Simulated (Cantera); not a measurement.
Mixture: 19.2 % CH3OH, 17.0 % O2, 63.8 % N2, at 4.00 bar, adiabatic and at constant volume. Ignition delay is the time to a rise of 400 K.

Cantera simulation using GRI-Mech 3.0 (53 species, 325 reactions); the numbers are that mechanism's predictions, not measurements. GRI-Mech 3.0 was tuned for natural gas; its chemistry of methanol as a main component is partial and can be far from experiment.

At T0 = 1425 K, what is the delay, and which 5 reactions control it most (d ln τ / d ln k, from doubling and halving each rate constant)?

The delay is 0.111 ms.
| reaction | d ln τ / d ln k | faster rate |
|---|---|---|
| 2 OH (+M) <=> H2O2 (+M) | -0.28 | shortens it |
| CH2O + HO2 <=> H2O2 + HCO | -0.23 | shortens it |
| CH3 + OH (+M) <=> CH3OH (+M) | -0.21 | shortens it |
| CH2(S) + H2O (+M) <=> CH3OH (+M) | -0.17 | shortens it |
| CH3OH + OH <=> CH3O + H2O | -0.07 | shortens it |
